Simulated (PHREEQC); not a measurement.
Model water analysis in mg/kgw, 25 °C, pH 6.6, pe 8.3:

| constituent | mg/kgw |
|---|---|
| Na | 0.594 |
| K | 0.00515 |
| Ca | 2.78 |
| Mg | 0.154 |
| Cl | 0.605 |
| S(6) as SO4 | 5.43 |
| Alkalinity as HCO3 | 3.16 |
| Br | 0.0303 |
| Ba | 0.114 |
| Si as SiO2 | 0.00206 |
| N(5) as NO3 | 0.116 |

Na is adjusted to close the charge balance.
Valence states are taken as typed.

Computed with PHREEQC (ion-association model, phreeqc.dat).

Each row changes one thing in this solution. This is a speciation only: nothing precipitates in the calculation.

```
case                                             HCO3- (mol/kgw)  CO2 (mol/kgw)  CaSO4 (mol/kgw)  MgSO4 (mol/kgw)  CaHCO3+ (mol/kgw)  BaSO4 (mol/kgw)  SI of Barite (BaSO4)  SI of Quartz (SiO2)
-----------------------------------------------  ---------------  -------------  ---------------  ---------------  -----------------  ---------------  --------------------  -------------------
as made                                                  5.19e-5        2.87e-5          5.81e-7          6.97e-8            4.20e-8          1.93e-8                 -0.57                -3.48
Ba from 0.114 to 0.057 mg/kgw                            5.19e-5        2.87e-5          5.81e-7          6.97e-8            4.20e-8          9.64e-9                 -0.87                -3.48
pH from 6.6 to 7.6 at the same alkalinity                5.11e-5        2.83e-6          5.80e-7          6.97e-8            4.14e-8          1.93e-8                 -0.57                -3.49
pH from 6.6 to 7.1 at the same alkalinity                5.16e-5        9.03e-6          5.81e-7          6.97e-8            4.17e-8          1.93e-8                 -0.57                -3.49
all concentrations times 4 at the same typed pH         0.000206       0.000112          7.60e-6          9.09e-7            6.04e-7          2.44e-7                 +0.53                -2.88
```

Complexes and solids missing from the database can't appear. Some of these states are supersaturated (in Barite, for instance).
